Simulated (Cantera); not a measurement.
Input (Python, Cantera):

```python
import numpy as np
import cantera as ct

gas = ct.Solution("gri30.yaml")
gas.TPX = 1350, 101325, {'C2H4': 0.0043, 'O2': 0.022, 'N2': 1}
reactor = ct.IdealGasConstPressureReactor(gas, energy="off", clone=False)
net = ct.ReactorNet([reactor])
net.rtol, net.atol = 1e-08, 1e-18
show = ['C2H4', 'O2', 'H2', 'N2O', 'CO2', 'OH', 'C2H2']
times = np.geomspace(2e-05, 100, 15)

steps = ct.SolutionArray(gas, extra=["t"])
rows = []
print(f"{'t/s':>10s}{'T/K':>9s}{'P/Pa':>11s}" + "".join(f"{s:>11s}" for s in show))
for t in times:
    while net.time < t:
        t_next = net.step()
        steps.append(gas.state, t=t_next)
    rows.append([np.interp(t, steps.t, y) for y in (steps.T, steps.P, *steps(*show).X.T)])
    print(f"{t:10.3e}{rows[-1][0]:9.1f}{rows[-1][1]:11.4g}" + "".join(f"{x:11.3e}" for x in rows[-1][2:]))
rate = np.gradient(steps.T, steps.t)
print("integrator steps:", len(steps.t))
if steps.T.max() > steps.T[0] + 200:
    print(f"time of steepest temperature rise: {steps.t[rate.argmax()]:.4e} s")
gas.TPX = 1350, 101325, {'C2H4': 0.0043, 'O2': 0.022, 'N2': 1}
gas.equilibrate("TP")
print(f"equilibrium (TP): T = {gas.T:.1f} K  " + "  ".join(f"{s} {gas[s].X[0]:.3e}" for s in show))
```

Output:

```
       t/s      T/K       P/Pa       C2H4         O2         H2        N2O        CO2         OH       C2H2
 2.000e-05   1350.0  1.013e+05  4.190e-03  2.144e-02  4.683e-08  4.040e-15  1.220e-15  2.443e-11  4.683e-08
 6.019e-05   1350.0  1.013e+05  4.190e-03  2.144e-02  1.414e-07  1.534e-14  5.689e-14  3.289e-10  1.412e-07
 1.811e-04   1350.0  1.013e+05  4.188e-03  2.144e-02  6.762e-07  1.960e-12  1.124e-10  1.402e-07  5.549e-07
 5.452e-04   1350.0  1.013e+05  2.332e-06  1.260e-02  1.073e-03  4.103e-08  1.490e-03  3.673e-04  7.194e-07
 1.641e-03   1350.0  1.013e+05  1.843e-25  1.008e-02  2.282e-04  2.755e-07  5.659e-03  2.567e-04  3.137e-23
 4.938e-03   1350.0  1.013e+05  4.164e-21  9.128e-03  5.914e-05  3.997e-07  7.747e-03  1.224e-04  1.006e-23
 1.486e-02   1350.0  1.013e+05 -1.178e-25  8.899e-03  9.522e-06  5.273e-07  8.277e-03  4.931e-05  1.826e-25
 4.472e-02   1350.0  1.013e+05  4.437e-30  8.866e-03  1.330e-06  5.636e-07  8.367e-03  1.923e-05 -1.573e-29
 1.346e-01   1350.0  1.013e+05  2.359e-30  8.864e-03  2.048e-07  4.434e-07  8.378e-03  7.883e-06  8.723e-30
 4.051e-01   1350.0  1.013e+05  8.444e-31  8.865e-03  4.720e-08  1.770e-07  8.379e-03  3.894e-06  1.465e-30
 1.219e+00   1350.0  1.013e+05  1.595e-29  8.865e-03  2.085e-08  1.879e-08  8.380e-03  2.585e-06  1.480e-28
 3.669e+00   1350.0  1.013e+05  1.987e-34  8.865e-03  1.817e-08  9.026e-09  8.380e-03  2.406e-06  6.516e-32
 1.104e+01   1350.0  1.013e+05  9.536e-40  8.865e-03  1.816e-08  9.016e-09  8.380e-03  2.406e-06  3.463e-32
 3.323e+01   1350.0  1.013e+05  6.495e-41  8.865e-03  1.816e-08  9.016e-09  8.380e-03  2.406e-06  5.286e-33
 1.000e+02   1350.0  1.013e+05 -4.035e-42  8.865e-03  1.816e-08  9.016e-09  8.380e-03  2.406e-06 -3.439e-34
integrator steps: 2288
equilibrium (TP): T = 1350.0 K  C2H4 1.242e-52  O2 8.804e-03  H2 1.823e-08  N2O 8.989e-09  CO2 8.380e-03  OH 2.401e-06  C2H2 4.500e-45
```

Computed with Cantera and GRI-Mech 3.0 (53 species, 325 reactions). GRI-Mech 3.0 was tuned for natural gas; its chemistry of ethylene as a main component is partial and can be far from experiment.
